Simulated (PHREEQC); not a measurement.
Part of a PHREEQC output (ion-association model, wateq4f.dat) (species under 1e-09 mol/kgw left out):

```
Initial solution 1.

-----------------------------Solution composition------------------------------

	Elements           Molality       Moles

	Cl                5.000e-04   5.000e-04
	Cs                4.200e-02   4.200e-02
	F                 7.200e-02   7.200e-02
	Si                2.600e-06   2.600e-06

----------------------------Description of solution----------------------------

                                       pH  =   3.302      Charge balance
                                       pe  =   4.000
                        Activity of water  =   0.998
                 Ionic strength (mol/kgw)  =   4.258e-02
                       Mass of water (kg)  =   1.000e+00
                 Total alkalinity (eq/kg)  =  -3.050e-02
                       Temperature (°C)  =  25.00
                  Electrical balance (eq)  =  -1.807e-15
 Percent error, 100*(Cat-|An|)/(Cat+|An|)  =  -0.00
                               Iterations  =  15
                                  Total H  = 1.110429e+02
                                  Total O  = 5.550622e+01

----------------------------Distribution of species----------------------------

                                               Log       Log       Log    mole V
   Species          Molality    Activity  Molality  Activity     Gamma  cm³/mol

   H+              5.800e-04   4.990e-04    -3.237    -3.302    -0.065      0.00
   H2O             5.551e+01   9.981e-01     1.744    -0.001     0.000     18.07
Cl            5.000e-04
   Cl-             5.000e-04   4.117e-04    -3.301    -3.385    -0.084     (0)
Cs            4.200e-02
   Cs+             4.200e-02   3.488e-02    -1.377    -1.457    -0.081     (0)
F             7.200e-02
   F-              3.856e-02   3.170e-02    -1.414    -1.499    -0.085     (0)
   HF              2.349e-02   2.373e-02    -1.629    -1.625     0.004     (0)
   HF2-            3.511e-03   2.886e-03    -2.455    -2.540    -0.085     (0)
   H2F2            1.453e-03   1.467e-03    -2.838    -2.834     0.004     (0)
   SiF6-2          2.600e-06   1.261e-06    -5.585    -5.899    -0.314     (0)
Si            2.600e-06
   SiF6-2          2.600e-06   1.261e-06    -5.585    -5.899    -0.314     (0)

------------------------------Saturation indices-------------------------------

  Phase               SI** log IAP   log K(298 K,   1 atm)

  Chalcedony      -10.33    -13.88   -3.55  SiO2
  Cristobalite    -10.29    -13.88   -3.59  SiO2
  H2(g)           -14.60    -17.75   -3.15  H2
  H2O(g)           -1.51     -0.00    1.51  H2O
  O2(g)           -53.98    -56.87   -2.89  O2
  Quartz           -9.90    -13.88   -3.98  SiO2
  Silicagel       -10.86    -13.88   -3.02  SiO2
  SiO2(a)         -11.17    -13.88   -2.71  SiO2

**For a gas, SI = log10(fugacity). Fugacity = pressure * phi / 1 atm.
  For ideal gases, phi = 1.
```

What share of the F does its main species hold, and what mean charge does dissolved F carry?

F- holds 54 % of the F; over all its species the charge per F is -0.58.

Precipitation was switched off in this run. Complexes and solids missing from the database can't appear. SiF6-2 is the database's only silicon fluoride. Rows of some solids may be left out of the saturation table. The pe isn't typed and stays at its default of 4, so the indices of metals, sulfur and redox gases mean little.
